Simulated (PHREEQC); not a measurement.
**Acid mine or pickling water**

Synthetic water in mg/L, 25 °C, pH 3.38, pe 8.4:

| constituent | mg/L |
|---|---|
| Na | 2770 |
| K | 96.2 |
| Ca | 0.784 |
| Mg | 135 |
| Cl | 744 |
| S(6) as SO4 | 5690 |
| O(0) (dissolved oxygen) | 8.32 |
| N(5) as NO3 | 0.962 |
| Ba | 2 |

Valence states are taken as typed.

Equilibrium calculation in PHREEQC: ion-association model, phreeqc.dat.

Each row changes one thing in this solution. Precipitation was switched off in this run.

| case | ionic strength (mol/kgw) | Na+ (mol/kgw) | SO4-2 (mol/kgw) | NaSO4- (mol/kgw) | MgSO4 (mol/kgw) | Mg+2 (mol/kgw) | SI of Gypsum (CaSO4:2H2O) | SI of Halite (NaCl) |
|---|---|---|---|---|---|---|---|---|
| as made | 0.173 | 0.113 | 0.0474 | 0.00830 | 0.00302 | 0.00259 | -2.70 | -4.45 |
| S(6) from 5690 to 11400 mg/L | 0.280 | 0.108 | 0.101 | 0.0142 | 0.00364 | 0.00200 | -2.60 | -4.50 |
| all concentrations times 2 at the same typed pH | 0.334 | 0.222 | 0.0884 | 0.0240 | 0.00666 | 0.00466 | -2.34 | -3.90 |

Some of these states are supersaturated (in Barite, for instance).
